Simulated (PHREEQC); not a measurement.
**Mixed reagents with phosphoric acid bath**

Solution A (57 mmol/kgw Na2SeO3 and 54 mmol/kgw Cs2CO3) is mixed with solution B (0.26 mol/kgw KH2PO4 and 9.4e-05 mol/kgw HCl) at 25 °C; shares are by mass of water, 1 kg in all. No oxygen is let in. CO2 from the air is kept out. Nothing may precipitate in this run.

All values are PHREEQC results (ion-association model, wateq4f.dat), not measurements.

Q: Predict pH at share of solution B = 0, 0.1, 0.2, 0.3, 0.5.

A: 
| share of solution B | pH |
|---|---|
| 0 | 11.15 |
| 0.1 | 9.71 |
| 0.2 | 8.60 |
| 0.3 | 7.61 |
| 0.5 | 6.67 |

H3PO4, which wateq4f.dat lacks, is added to it with the constant of phreeqc.dat.
